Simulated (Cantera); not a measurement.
Input: 1 mol CH₃SiCl₃, 0.016 mol C₂H₄, 1300 mol H₂.

Cantera equilibrium calculation (NASA polynomials, part measured and part estimated; ideal gas, pure solids and liquids). Candidate condensed phases: C, C₆H₆, C₇H₈, C₈H₁₈, Si, SiC; 109 gas species. The feed counts by its element totals alone. The tables' values for SiCl₃ are old estimates. The numbers say what is thermodynamically allowed, not how fast it happens.

Task: What condenses at these points (T in °C, P in Pa): (1902, 10000); (1702, 3200); (1902, 1000); (1202, 320); (2102, 32000); (2102, 1000)?

Result: 
```tsv
T (°C)	P in Pa	condensed phases	Si condensed (%)
1902	10000	gas only	0.0
1702	3200	SiC	77.4
1902	1000	gas only	0.0
1202	320	C + SiC	100.0
2102	32000	gas only	0.0
2102	1000	gas only	0.0
```
